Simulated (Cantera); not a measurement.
Standard-state values (1 bar) from the NASA 1993 polynomials, evaluated with Cantera. Values are per mole of reaction as written; species without (g) are pure solids or liquids, kept so even where they would boil at 1 bar. NbO: taken at fixed stoichiometry.

3 H2O2(g) + 8 Nb + 2 NO(g) = 2 NH3(g) + 8 NbO

```csv
T (K),ΔH° (kJ),ΔS° (J/K),ΔG° (kJ),log10 K
1675,-3161.0,-595.7,-2163.1,67.45
1750,-3156.2,-592.9,-2118.5,63.23
1825,-3151.3,-590.2,-2074.2,59.36
1900,-3146.3,-587.6,-2030.0,55.81
1975,___,___,___,___
2050,-3136.3,-582.5,-1942.2,49.49
2125,-3131.3,-580.1,-1898.6,46.67
2200,___,___,___,___
```

Problem. Complete the blanks.

Solution. 
- 1975, ΔH° (kJ): -3141.3
- 1975, ΔS° (J/K): -585.0
- 1975, ΔG° (kJ): -1986.0
- 1975, log10 K: 52.52
- 2200, ΔH° (kJ): -3126.2
- 2200, ΔS° (J/K): -577.7
- 2200, ΔG° (kJ): -1855.2
- 2200, log10 K: 44.05
